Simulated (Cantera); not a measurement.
Cantera run:

```python
import numpy as np
import cantera as ct

gas_names = [...]  # 87 gases of nasa_gas.yaml made of C, H, Si
cond_names = """
    C(gr) C6H6(L) C7H8(L) C8H18(L),n-octa Si(cr) Si(L) SiC(b)
""".split()


# ... load() reads the species with a 1 bar reference pressure and builds the phases ...
atoms = {
    'SiH4': {'Si': 1, 'H': 4},
    'CH4': {'C': 1, 'H': 4},
    'H2': {'H': 2},
}
top_T = {'C(gr)': 4500, 'SiC(b)': 3050}  # K; cautious upper limits of use, not melting points


# ... equilibrate(T, P, feed) seeds the gas with the atoms and calls Mixture.equilibrate('TP', solver="vcs", rtol=1e-11, max_steps=5000) ...
results = []
P = 1333.22  # Pa
for T in [1798, 1873, 1948, 2023, 2098, 2173, 2248, 2323, 2398]:
    for m in [0.21, 0.24, 0.28, 0.32, 0.37, 0.42, 0.48, 0.55, 0.63, 0.72, 0.83, 0.95]:
        feed = {'SiH4': 1, 'CH4': m, 'H2': 3.8}  # mol
        mix = equilibrate(T, P, feed)
        results.append((T, P, feed, dict(zip(mix.species_names, mix.species_moles))))

for T, P, feed, n in results:
    print(f"{T:7g} {feed['CH4']:10.4g}  " + (" + ".join(c for c in cond_names if n.get(c, 0) > 1e-12) or "gas only"))
```

Output:

```
   1798       0.21  Si(L) + SiC(b)
   1798       0.24  Si(L) + SiC(b)
   1798       0.28  Si(L) + SiC(b)
   1798       0.32  Si(L) + SiC(b)
   1798       0.37  Si(L) + SiC(b)
   1798       0.42  Si(L) + SiC(b)
   1798       0.48  Si(L) + SiC(b)
   1798       0.55  Si(L) + SiC(b)
   1798       0.63  Si(L) + SiC(b)
   1798       0.72  Si(L) + SiC(b)
   1798       0.83  Si(L) + SiC(b)
   1798       0.95  Si(L) + SiC(b)
   1873       0.21  Si(L) + SiC(b)
   1873       0.24  Si(L) + SiC(b)
   1873       0.28  Si(L) + SiC(b)
   1873       0.32  Si(L) + SiC(b)
   1873       0.37  Si(L) + SiC(b)
   1873       0.42  Si(L) + SiC(b)
   1873       0.48  Si(L) + SiC(b)
   1873       0.55  Si(L) + SiC(b)
   1873       0.63  Si(L) + SiC(b)
   1873       0.72  Si(L) + SiC(b)
   1873       0.83  Si(L) + SiC(b)
   1873       0.95  Si(L) + SiC(b)
   1948       0.21  Si(L) + SiC(b)
   1948       0.24  Si(L) + SiC(b)
   1948       0.28  Si(L) + SiC(b)
   1948       0.32  Si(L) + SiC(b)
   1948       0.37  Si(L) + SiC(b)
   1948       0.42  Si(L) + SiC(b)
   1948       0.48  Si(L) + SiC(b)
   1948       0.55  Si(L) + SiC(b)
   1948       0.63  Si(L) + SiC(b)
   1948       0.72  Si(L) + SiC(b)
   1948       0.83  Si(L) + SiC(b)
   1948       0.95  Si(L) + SiC(b)
   2023       0.21  Si(L) + SiC(b)
   2023       0.24  Si(L) + SiC(b)
   2023       0.28  Si(L) + SiC(b)
   2023       0.32  Si(L) + SiC(b)
   2023       0.37  Si(L) + SiC(b)
   2023       0.42  Si(L) + SiC(b)
   2023       0.48  Si(L) + SiC(b)
   2023       0.55  Si(L) + SiC(b)
   2023       0.63  Si(L) + SiC(b)
   2023       0.72  Si(L) + SiC(b)
   2023       0.83  Si(L) + SiC(b)
   2023       0.95  Si(L) + SiC(b)
   2098       0.21  Si(L) + SiC(b)
   2098       0.24  Si(L) + SiC(b)
   2098       0.28  Si(L) + SiC(b)
   2098       0.32  Si(L) + SiC(b)
   2098       0.37  Si(L) + SiC(b)
   2098       0.42  Si(L) + SiC(b)
   2098       0.48  Si(L) + SiC(b)
   2098       0.55  Si(L) + SiC(b)
   2098       0.63  Si(L) + SiC(b)
   2098       0.72  Si(L) + SiC(b)
   2098       0.83  Si(L) + SiC(b)
   2098       0.95  SiC(b)
   2173       0.21  Si(L) + SiC(b)
   2173       0.24  Si(L) + SiC(b)
   2173       0.28  Si(L) + SiC(b)
   2173       0.32  Si(L) + SiC(b)
   2173       0.37  Si(L) + SiC(b)
   2173       0.42  Si(L) + SiC(b)
   2173       0.48  Si(L) + SiC(b)
   2173       0.55  Si(L) + SiC(b)
   2173       0.63  Si(L) + SiC(b)
   2173       0.72  Si(L) + SiC(b)
   2173       0.83  SiC(b)
   2173       0.95  SiC(b)
   2248       0.21  Si(L) + SiC(b)
   2248       0.24  Si(L) + SiC(b)
   2248       0.28  Si(L) + SiC(b)
   2248       0.32  Si(L) + SiC(b)
   2248       0.37  Si(L) + SiC(b)
   2248       0.42  Si(L) + SiC(b)
   2248       0.48  Si(L) + SiC(b)
   2248       0.55  Si(L) + SiC(b)
   2248       0.63  SiC(b)
   2248       0.72  SiC(b)
   2248       0.83  SiC(b)
   2248       0.95  SiC(b)
   2323       0.21  Si(L) + SiC(b)
   2323       0.24  Si(L) + SiC(b)
   2323       0.28  SiC(b)
   2323       0.32  SiC(b)
   2323       0.37  SiC(b)
   2323       0.42  SiC(b)
   2323       0.48  SiC(b)
   2323       0.55  SiC(b)
   2323       0.63  SiC(b)
   2323       0.72  SiC(b)
   2323       0.83  SiC(b)
   2323       0.95  SiC(b)
   2398       0.21  SiC(b)
   2398       0.24  SiC(b)
   2398       0.28  SiC(b)
   2398       0.32  SiC(b)
   2398       0.37  SiC(b)
   2398       0.42  SiC(b)
   2398       0.48  SiC(b)
   2398       0.55  SiC(b)
   2398       0.63  SiC(b)
   2398       0.72  SiC(b)
   2398       0.83  SiC(b)
   2398       0.95  C(gr) + SiC(b)
```

Equilibrium computed with Cantera from the NASA thermochemical tables; the gas is ideal and each condensed phase is pure. Mutual solubility and eutectic melting of coexisting phases are not modelled.
